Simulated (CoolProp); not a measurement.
CF3OCH3 (HFE-143m) along the isobar 5.33 MPa: Z from the reference equation and from simpler models built on Tc = 377.9 K, pc = 3.645 MPa, ω = 0.289; each cubic takes its own stable root.

Computed with CoolProp (reference Helmholtz-energy equation of state, Akasaka 2012).

| T (K) | phase | reference |
|---|---|---|
| 262.7 | liquid | 0.2007 |
| 278.1 | liquid | 0.1963 |
| 293.5 | liquid | 0.1932 |
| 308.9 | liquid | 0.1915 |
| 324.3 | liquid | 0.1915 |
| 339.7 | liquid | 0.1936 |
| 355.1 | liquid | 0.1991 |
| 370.4 | liquid | 0.2105 |
| 385.8 | supercritical | 0.2390 |
| 401.2 | supercritical | 0.3599 |
| 416.6 | supercritical | 0.5130 |

**Question.** How far does each simpler model (van der Waals, Redlich-Kwong, Soave-Redlich-Kwong, Peng-Robinson) lie from the reference over these 11 states: mean and median of the absolute difference, and the worst?

**Answer.** 
- van der Waals: mean 56.3 %, median 67.7 %, worst +74.8 % at 262.7 K and 5.33 MPa
- Redlich-Kwong: mean 21.3 %, median 24.2 %, worst +28.6 % at 370.4 K and 5.33 MPa
- Soave-Redlich-Kwong: mean 20.6 %, median 19.5 %, worst +30.3 % at 385.8 K and 5.33 MPa
- Peng-Robinson: mean 8.4 %, median 6.4 %, worst +18.7 % at 385.8 K and 5.33 MPa
